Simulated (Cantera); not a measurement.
What does this Cantera script print?

```python
import numpy as np
import cantera as ct

gas_names = """
    F FO FO2 F2 F2O FS2F,fluorodisu H HF HOF HO2 HSO3F H2 H2F2 H2O H2O2 H2S H2SO4 H3F3 H4F4 H5F5 H6F6
    H7F7 O OH O2 O3 S SF SF2 SF3 SF4 SF5 SF6 SH SO SOF2 SO2 SO2F2 SO3 S2 S2F2,thiothiony S2O S8
""".split()
cond_names = """
    H2O(s) H2O(L) H2SO4(L) S(cr1) S(cr2) S(L)
""".split()


def load(file, names, dense=False):
    # The tables refer to 1 bar. Condensed volumes are neglected.
    table = {s.name: s for s in ct.Species.list_from_file(file)}
    out = []
    for n in names:
        d = dict(table[n].input_data)
        d["thermo"] = dict(d["thermo"], **{"reference-pressure": 1e5})
        if dense:
            d["equation-of-state"] = {"model": "constant-volume", "density": "1e6 g/cm^3"}
        out.append(ct.Species.from_dict(d))
    return out


gas = ct.Solution(thermo="ideal-gas", species=load("nasa_gas.yaml", gas_names))
cond = {s.name: ct.Solution(thermo="fixed-stoichiometry", species=[s], name=s.name)
        for s in load("nasa_condensed.yaml", cond_names, dense=True)}
atoms = {
    'HF': {'H': 1, 'F': 1},
    'SO2': {'S': 1, 'O': 2},
}
top_T = {}  # K; cautious upper limits of use, not melting points


def equilibrate(T, P, feed):
    n = {}
    for name, mol in feed.items():
        for a, k in atoms[name].items():
            n[a] = n.get(a, 0.0) + k * mol
    gas.TPX = T, P, n
    mass = sum(n.values()) * gas.mean_molecular_weight
    gas.equilibrate("TP")
    valid = [c for c in cond.values() if c.min_temp <= T <= top_T.get(c.name, c.max_temp)]
    mix = ct.Mixture([(gas, mass / gas.mean_molecular_weight)] + [(c, 0.0) for c in valid])
    mix.T, mix.P = T, P
    mix.equilibrate("TP", solver="vcs", rtol=1e-11, max_steps=5000)
    return mix


results = []
feed = {'HF': 1, 'SO2': 0.11}  # mol
T = 2623.15  # K
P = 133.322  # Pa
mix = equilibrate(T, P, feed)
results.append((T, P, feed, dict(zip(mix.species_names, mix.species_moles))))
print(gas.report(threshold=1e-06))
for i in range(1, mix.n_phases):
    print(f"{mix.phase(i).name:16s} {mix.phase_moles(i):12.5e} mol")
```

It prints:

```
       temperature   2623.2 K
          pressure   133.32 Pa
           density   0.00012831 kg/m^3
  mean mol. weight   20.991 kg/kmol
   phase of matter   gas

                          1 kg             1 kmol
                     ---------------   ---------------
          enthalpy       -4.1976e+06       -8.8109e+07  J
   internal energy       -5.2366e+06       -1.0992e+08  J
           entropy             14327        3.0072e+05  J/K
    Gibbs function       -4.1778e+07       -8.7695e+08  J
 heat capacity c_p              1578             33123  J/K
 heat capacity c_v            1181.9             24809  J/K

                      mass frac. Y      mole frac. X     chem. pot. / RT
                     ---------------   ---------------   ---------------
                 F          0.051379          0.056766           -28.317
                 H         0.0022987          0.047869           -16.682
                HF            0.6854           0.71912           -44.999
                H2         0.0001652         0.0017201           -33.364
               H2O        0.00053499        0.00062336           -53.817
                 O          0.056243          0.073791           -20.453
                OH         0.0033315         0.0041118           -37.135
                O2          0.016566          0.010867           -40.907
                 S          0.043892          0.028737           -21.108
                SF        6.0832e-05        2.5009e-05           -49.426
                SH        0.00019524        0.00012393            -37.79
                SO          0.095309          0.041627           -41.562
               SO2          0.043962          0.014405           -62.015
                S2        0.00065289        0.00021373           -42.217
               S2O        6.6223e-06         1.735e-06            -62.67
     [  +28 minor]        9.1104e-07        4.3381e-07

S(L)              0.00000e+00 mol
```

Cantera equilibrium calculation (NASA polynomials, part measured and part estimated; ideal gas, pure solids and liquids).
